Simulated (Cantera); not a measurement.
A Cantera script and its output.

```python
import numpy as np
import cantera as ct

gas = ct.Solution("gri30.yaml")
gas.TPX = 575, 910000, {'C2H6': 1, 'O2': 3.5, 'N2': 13.2}
inlet = ct.Reservoir(gas, clone=True)
gas.equilibrate("HP")  # start burning
reactor = ct.IdealGasConstPressureReactor(gas, energy="on", clone=False)
exhaust = ct.Reservoir(gas, clone=True)
tau = [0.2, 0.062, 0.019, 0.006, 0.0019, 0.00058, 0.00018, 5.6e-05, 1.7e-05][0]
for a, b in ((inlet, reactor), (reactor, exhaust)):
    ct.MassFlowController(a, b, mdot=lambda t: reactor.mass / tau)
net = ct.ReactorNet([reactor])
show = ['C2H6', 'O2', 'H2O', 'HO2', 'CH3', 'CH2']

rows = []
print(f"{'tau/s':>10s}{'T/K':>9s}" + "".join(f"{s:>11s}" for s in show))
for tau in [0.2, 0.062, 0.019, 0.006, 0.0019, 0.00058, 0.00018, 5.6e-05, 1.7e-05]:
    net.initial_time = 0.0
    net.advance(30 * tau)
    before = gas.X
    net.advance(40 * tau)
    drift = np.max(np.abs(gas.X - before) / (gas.X + 1e-9))
    rows.append([gas.T, *gas[show].X, drift])
    print(f"{tau:10.3e}{gas.T:9.1f}" + "".join(f"{x:11.3e}" for x in gas[show].X))
```

Result:

```
     tau/s      T/K       C2H6         O2        H2O        HO2        CH3        CH2
 2.000e-01   2451.5  1.105e-08  5.427e-03  1.579e-01  1.776e-06  1.043e-07  9.350e-09
 6.200e-02   2451.1  3.548e-08  5.564e-03  1.579e-01  1.827e-06  3.298e-07  2.987e-08
 1.900e-02   2449.6  1.147e-07  5.922e-03  1.577e-01  1.966e-06  1.020e-06  9.474e-08
 6.000e-03   2443.4  3.581e-07  6.657e-03  1.573e-01  2.291e-06  2.861e-06  2.796e-07
 1.900e-03   2425.7  1.112e-06  7.996e-03  1.562e-01  3.030e-06  7.136e-06  7.590e-07
 5.800e-04   2388.3  3.523e-06  1.029e-02  1.540e-01  4.788e-06  1.599e-05  1.899e-06
 1.800e-04   2329.7  1.067e-05  1.364e-02  1.508e-01  8.615e-06  3.408e-05  4.300e-06
 5.600e-05   2249.2  3.213e-05  1.831e-02  1.466e-01  1.666e-05  8.068e-05  9.491e-06
 1.700e-05   2131.9  1.163e-04  2.661e-02  1.417e-01  3.718e-05  2.468e-04  2.304e-05
```

Cantera simulation using GRI-Mech 3.0 (53 species, 325 reactions); the numbers are that mechanism's predictions, not measurements.
